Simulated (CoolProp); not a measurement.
A single-stage vapour-compression cycle with the fluid: evaporating at 300.15 K (dew point), condensing at 325.15 K (bubble point), superheat 2 K, subcooling 2 K, compressor efficiency 0.85, no pressure losses. The same conditions are run with several fluids, on thermodynamics alone (safety and materials aside).

The numbers come from the reference Helmholtz-energy equation of state of each fluid (neopentane: Lemmon 2006; R123: Younglove 1994; R1234ze(E): Thol 2016; tetrahydrofuran: Fiedler 2023; R236EA: Rui 2013; R114: Platzer 1990) in CoolProp. The equations of Platzer and Polt are older, rougher fits.

```csv
fluid,cooling COP,pressure ratio,discharge temperature (K),refrigerating effect (kJ/kg),volumetric capacity (kJ/m³)
neopentane,9.10,?,325.2,250,1400
R123,9.42,2.30,328.0,148,?
R1234ze(E),?,1.98,327.7,134,3710
tetrahydrofuran,9.69,2.67,339.4,?,277
R236EA,?,2.19,325.2,?,1830
R114,9.07,2.06,325.2,105,1760
```

**Question.** Some entries are withheld; supply them.

**Answer.** 
- neopentane, pressure ratio: 2.05
- R123, volumetric capacity (kJ/m³): 924
- R1234ze(E), cooling COP: 8.80
- tetrahydrofuran, refrigerating effect (kJ/kg): 406
- R236EA, cooling COP: 9.04
- R236EA, refrigerating effect (kJ/kg): 127

The compression ends wet for: neopentane; R236EA; R114.
